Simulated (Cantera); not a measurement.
Input (Python, Cantera):

```python
import numpy as np
import cantera as ct

gas = ct.Solution("gri30.yaml")
gas.TPX = 1348, 28000, {'CH4': 1, 'O2': 1.43, 'N2': 5.37}
reactor = ct.IdealGasConstPressureReactor(gas, energy="on", clone=False)
net = ct.ReactorNet([reactor])
net.rtol, net.atol = 1e-08, 1e-16
show = ['CH4', 'O2', 'HCO', 'NO', 'CH2O', 'H2O2']
times = np.geomspace(1e-06, 0.2, 10)

steps = ct.SolutionArray(gas, extra=["t"])
rows = []
print(f"{'t/s':>10s}{'T/K':>9s}{'P/Pa':>11s}" + "".join(f"{s:>11s}" for s in show))
for t in times:
    while net.time < t:
        t_next = net.step()
        steps.append(gas.state, t=t_next)
    rows.append([np.interp(t, steps.t, y) for y in (steps.T, steps.P, *steps(*show).X.T)])
    print(f"{t:10.3e}{rows[-1][0]:9.1f}{rows[-1][1]:11.4g}" + "".join(f"{x:11.3e}" for x in rows[-1][2:]))
rate = np.gradient(steps.T, steps.t)
print("integrator steps:", len(steps.t))
if steps.T.max() > steps.T[0] + 200:
    print(f"time of steepest temperature rise: {steps.t[rate.argmax()]:.4e} s")
gas.TPX = 1348, 28000, {'CH4': 1, 'O2': 1.43, 'N2': 5.37}
gas.equilibrate("HP")
print(f"equilibrium (HP): T = {gas.T:.1f} K  " + "  ".join(f"{s} {gas[s].X[0]:.3e}" for s in show))
```

Result:

```
       t/s      T/K       P/Pa        CH4         O2        HCO         NO       CH2O       H2O2
 1.000e-06   1348.0    2.8e+04  1.282e-01  1.833e-01  2.227e-18  9.995e-22  1.239e-12  1.500e-12
 3.882e-06   1348.0    2.8e+04  1.282e-01  1.833e-01  4.916e-17  3.408e-20  2.138e-11  2.235e-11
 1.507e-05   1348.0    2.8e+04  1.282e-01  1.833e-01  8.863e-16  4.212e-19  3.594e-10  3.219e-10
 5.848e-05   1348.0    2.8e+04  1.282e-01  1.833e-01  1.483e-14  2.568e-18  5.841e-09  4.124e-09
 2.270e-04   1348.0    2.8e+04  1.282e-01  1.833e-01  2.761e-13  1.915e-17  1.027e-07  3.632e-08
 8.811e-04   1348.0    2.8e+04  1.282e-01  1.833e-01  8.943e-12  2.897e-16  2.531e-06  1.442e-07
 3.420e-03   1348.3    2.8e+04  1.280e-01  1.832e-01  6.301e-10  7.827e-15  7.193e-05  1.799e-07
 1.327e-02   1362.0    2.8e+04  1.248e-01  1.810e-01  3.660e-08  2.989e-13  1.139e-03  1.761e-06
 5.153e-02   2592.1    2.8e+04  1.591e-14  2.363e-03  4.852e-08  2.495e-03  5.322e-10  3.560e-08
 2.000e-01   2591.9    2.8e+04  1.594e-14  2.357e-03  4.851e-08  2.549e-03  5.325e-10  3.553e-08
integrator steps: 2088
time of steepest temperature rise: 1.9482e-02 s
equilibrium (HP): T = 2591.9 K  CH4 1.936e-14  O2 2.357e-03  HCO 4.851e-08  NO 2.549e-03  CH2O 5.325e-10  H2O2 3.553e-08
```

Computed with Cantera and GRI-Mech 3.0 (53 species, 325 reactions).
